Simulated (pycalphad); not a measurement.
CALPHAD calculation (pycalphad, COST 507 light-alloy database (1999)), 1 atm. The data set is of 1999 and partly superseded.

**Question.** Which phases does Cu-52 at.% Si hold at 319 °C, with what compositions and amounts?

**Answer.** CU19SI6_ETA with 24.0 at.% Si and diamond (Si) with 100 at.% Si. The lever rule gives (52 − 24.0)/(100.0 − 24.0) = 0.37 of diamond (Si) and 0.63 of CU19SI6_ETA.

**Question.** Which phases does Cu-62 at.% Si hold at 1090 °C, with what compositions and amounts?

**Answer.** liquid with 52.7 at.% Si and diamond (Si) with 100 at.% Si. The lever rule gives (62 − 52.7)/(100.0 − 52.7) = 0.20 of diamond (Si) and 0.80 of liquid.

**Question.** Which phases does Cu-32 at.% Si hold at 751 °C, with what compositions and amounts?

**Answer.** CU19SI6_ETA with 24.0 at.% Si and diamond (Si) with 100 at.% Si. The lever rule gives (32 − 24.0)/(100.0 − 24.0) = 0.11 of diamond (Si) and 0.89 of CU19SI6_ETA.

**Question.** Which phases does Cu-88 at.% Si hold at 566 °C, with what compositions and amounts?

**Answer.** CU19SI6_ETA with 24.0 at.% Si and diamond (Si) with 100 at.% Si. The lever rule gives (88 − 24.0)/(100.0 − 24.0) = 0.84 of diamond (Si) and 0.16 of CU19SI6_ETA.

Database names, with the compositions (at.%) that they take in these runs: CU19SI6_ETA: Cu 76 Si 24.
